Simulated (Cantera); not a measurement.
Input (Python, Cantera) and output of one run.

```python
import numpy as np
import cantera as ct

gas_names = """
    N2O TiO NO2 NO N2
""".split()
cond_names = """
    Ti3O5(a) Ti3O5(b) Ti3O5(L) TiO(a) TiO(b) TiO(L) Ti4O7(s) Ti4O7(L)
""".split()


# ... load() reads the species with a 1 bar reference pressure and builds the phases ...
species = {s.name: s for s in load("nasa_gas.yaml", gas_names) + load("nasa_condensed.yaml", cond_names)}
# Each term lists the table entries of one substance; the one whose range holds T is used.
reactions = {
    '2 N2O(g) + 3 Ti3O5 = 9 TiO(g) + 4 NO2(g)':
        [(-2, ['N2O']), (-3, ['Ti3O5(a)', 'Ti3O5(b)', 'Ti3O5(L)']), (9, ['TiO']), (4, ['NO2'])],
    '6 NO(g) + 8 TiO = 3 N2(g) + 2 Ti4O7':
        [(-6, ['NO']), (-8, ['TiO(a)', 'TiO(b)', 'TiO(L)']), (3, ['N2']), (2, ['Ti4O7(s)', 'Ti4O7(L)'])],
}


def pick(names, T):
    return next(species[n] for n in names if species[n].thermo.min_temp <= T <= species[n].thermo.max_temp)


results = []
for label, terms in reactions.items():
    print(label)
    print("     T/K   dH/kJ  dS/(J/K)   dG/kJ   log10 K")
    for T in [300, 775, 925, 1075, 1225, 1375, 1525, 1675, 1825, 1975, 2125, 2275]:
        used = [(nu, pick(names, T)) for nu, names in terms]
        dH = sum(nu * s.thermo.h(T) for nu, s in used) / 1e6
        dS = sum(nu * s.thermo.s(T) for nu, s in used) / 1e3
        dG = dH - T * dS / 1e3
        logK = -dG * 1e6 / (ct.gas_constant * T * np.log(10))
        results.append((label, T, dH, dS, dG, logK, [s.name for _, s in used]))
        print(f"{T:8g} {dH:8.1f} {dS:8.1f} {dG:8.1f} {logK:8.2f}")
```

It prints:

```
2 N2O(g) + 3 Ti3O5 = 9 TiO(g) + 4 NO2(g)
     T/K   dH/kJ  dS/(J/K)   dG/kJ   log10 K
     300   7840.5   2233.2   7170.6 -1248.48
     775   7727.8   2000.9   6177.1  -416.33
     925   7702.2   1970.7   5879.3  -332.00
    1075   7674.2   1942.7   5585.8  -271.41
    1225   7643.3   1915.9   5296.4  -225.84
    1375   7609.6   1889.9   5011.0  -190.36
    1525   7572.9   1864.6   4729.4  -161.99
    1675   7533.1   1839.7   4451.6  -138.82
    1825   7490.3   1815.2   4177.5  -119.56
    1975   7444.4   1791.1   3907.0  -103.33
    2125   6880.0   1515.8   3659.0   -89.94
    2275   6828.8   1492.5   3433.4   -78.83
6 NO(g) + 8 TiO = 3 N2(g) + 2 Ti4O7
     T/K   dH/kJ  dS/(J/K)   dG/kJ   log10 K
     300  -3015.4   -570.4  -2844.3   495.22
     775  -3000.2   -541.7  -2580.4   173.91
     925  -2996.6   -537.4  -2499.5   141.14
    1075  -2994.9   -535.7  -2419.0   117.54
    1225  -2995.4   -536.1  -2338.6    99.72
    1375  -3031.6   -564.7  -2255.2    85.67
    1525  -3036.8   -568.2  -2170.2    74.33
    1675  -3044.3   -572.9  -2084.7    65.01
    1825  -3054.3   -578.6  -1998.3    57.19
    1975  -2612.4   -352.2  -1916.8    50.70
    2125  -2937.8   -513.1  -1847.4    45.41
    2275  -2924.6   -507.1  -1770.9    40.66
```

Cantera with NASA thermochemical tables; ideal gases at 1 bar, condensed phases pure. TiO: taken at fixed stoichiometry. Condensed species are held in their standard states even where they would react or evaporate.
